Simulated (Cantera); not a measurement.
What does this Cantera script print?

```python
import numpy as np
import cantera as ct

gas_names = [...]  # 151 gases of nasa_gas.yaml made of C, H, N, O, Si
cond_names = """
    C(gr) C6H6(L) C7H8(L) C8H18(L),n-octa H2O(s) H2O(L) Si(cr) Si(L) SiC(b) SiO2(Lqz) SiO2(hqz) SiO2(L)
    Si2N2O(s) Si3N4(a)
""".split()


# ... load() reads the species with a 1 bar reference pressure and builds the phases ...
atoms = {
    'Si': {'Si': 1},
    'NH3': {'N': 1, 'H': 3},
    'CO': {'C': 1, 'O': 1},
}
top_T = {'C(gr)': 4500, 'SiC(b)': 3050, 'Si2N2O(s)': 2100, 'Si3N4(a)': 2400}  # K; cautious upper limits of use, not melting points


# ... equilibrate(T, P, feed) seeds the gas with the atoms and calls Mixture.equilibrate('TP', solver="vcs", rtol=1e-11, max_steps=5000) ...
results = []
feed = {'Si': 1, 'NH3': 0.58, 'CO': 1.2}  # mol
T = 1825  # K
P = 260  # Pa
mix = equilibrate(T, P, feed)
results.append((T, P, feed, dict(zip(mix.species_names, mix.species_moles))))
print(gas.report(threshold=1e-06))
for i in range(1, mix.n_phases):
    print(f"{mix.phase(i).name:16s} {mix.phase_moles(i):12.5e} mol")
```

Result:

```
       temperature   1825 K
          pressure   260 Pa
           density   0.00037318 kg/m^3
  mean mol. weight   21.779 kg/kmol
   phase of matter   gas

                          1 kg             1 kmol
                     ---------------   ---------------
          enthalpy       -1.2908e+05       -2.8112e+06  J
   internal energy        -8.258e+05       -1.7985e+07  J
           entropy             13450        2.9293e+05  J/K
    Gibbs function       -2.4675e+07        -5.374e+08  J
 heat capacity c_p            1617.5             35228  J/K
 heat capacity c_v            1235.8             26914  J/K

                      mass frac. Y      mole frac. X     chem. pot. / RT
                     ---------------   ---------------   ---------------
                CO           0.38054           0.29588           -41.849
                 H        0.00024144         0.0052166           -13.077
               HCN        0.00016605        0.00013381           -35.386
               HNC        6.6602e-06        5.3671e-06           -35.386
                H2          0.033768           0.36479           -26.153
                N2           0.15747           0.12242           -34.688
                Si        0.00066496        0.00051565           -6.5739
               SiH         2.254e-05        1.6874e-05           -19.651
              SiH2        5.2928e-06        3.8295e-06           -32.727
               SiN        7.3205e-06        3.7877e-06           -23.918
               SiO           0.42708           0.21099           -43.457
              Si2C        1.9545e-05        6.2431e-06           -18.113
              Si2N        5.6304e-06        1.7474e-06           -30.492
     [ +138 minor]        4.8082e-06        2.7904e-06

C(gr)             0.00000e+00 mol
Si(L)             0.00000e+00 mol
SiC(b)            4.99166e-01 mol
SiO2(L)           0.00000e+00 mol
Si2N2O(s)         0.00000e+00 mol
Si3N4(a)          0.00000e+00 mol
```

These are equilibrium values from Cantera (NASA tables, ideal gas, pure condensed phases), not measurements of a reactor.
